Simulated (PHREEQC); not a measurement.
Part of a PHREEQC output (ion-association model, phreeqc.dat) (species under 1e-09 mol/kgw left out):

```
Initial solution 1.

-----------------------------Solution composition------------------------------

	Elements           Molality       Moles

	P                 2.300e-03   2.300e-03

----------------------------Description of solution----------------------------

                                       pH  =   2.739      Charge balance
                                       pe  =   4.000
    Specific Conductance (µS/cm,  20°C)  = 630
                        Density (g/cm³)  =   1.01180
                               Volume (L)  =   0.98856
                        Activity of water  =   1.000
                 Ionic strength (mol/kgw)  =   1.908e-03
                       Mass of water (kg)  =   1.000e+00
                 Total alkalinity (eq/kg)  =  -2.300e-03
                       Temperature (°C)  =  20.00
                           Pressure (atm)  = 300.00
                  Electrical balance (eq)  =  -1.425e-15
 Percent error, 100*(Cat-|An|)/(Cat+|An|)  =  -0.00
                               Iterations  =   8
                                  Total H  = 1.110193e+02
                                  Total O  = 5.551542e+01

----------------------------Distribution of species----------------------------

                                               Log       Log       Log    mole V
   Species          Molality    Activity  Molality  Activity     Gamma  cm³/mol

   H+              1.908e-03   1.825e-03    -2.719    -2.739    -0.019      0.00
   H2O             5.551e+01   9.999e-01     1.744    -0.000     0.000     17.81
P             2.300e-03
   H2PO4-          1.908e-03   1.821e-03    -2.719    -2.740    -0.020     32.99
   H3PO4           3.922e-04   3.923e-04    -3.407    -3.406     0.000     45.88
   HPO4-2          9.908e-08   8.216e-08    -7.004    -7.085    -0.081      7.98

------------------------------Saturation indices-------------------------------

  Phase               SI** log IAP   log K(293 K, 300 atm)

  H2(g)           -13.52    -16.76   -3.24  H2
  H2O(g)           -1.54     -0.00    1.54  H2O
  O2(g)           -57.76    -60.78   -3.01  O2

**For a gas, SI = log10(fugacity). Fugacity = pressure * phi / 1 atm.
  For ideal gases, phi = 1.
```

What share of the P does its main species hold, and what mean charge does dissolved P carry?

H2PO4- holds 83 % of the P; over all its species the charge per P is -0.83.

This is a speciation only: nothing precipitates in the calculation. Complexes and solids missing from the database can't appear. Under pressure, the constants of complexes without a molar volume in the database are unreliable. Rows of some solids may be left out of the saturation table. The pe isn't typed and stays at its default of 4, so the indices of metals, sulfur and redox gases mean little. Solids without a molar volume get a wrong pressure term in the table.
